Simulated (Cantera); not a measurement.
Standard-state values (1 bar) from the NASA 1993 polynomials, evaluated with Cantera. Values are per mole of reaction as written; species without (g) are pure solids or liquids, kept so even where they would boil at 1 bar.

### Question
Between 300 and 1025 K, where is each reaction favourable under standard conditions?
- 4 Cr2O3 + 3 NO(g) → 5 CrO3(g) + 3 CrN

### Answer
- 4 Cr2O3 + 3 NO(g) → 5 CrO3(g) + 3 CrN: ΔG° is 2303 kJ at 300 K and 1990 kJ at 1025 K; it stays positive (K < 1). ΔH° is 2402 kJ and ΔS° 402 J/K at 1025 K.
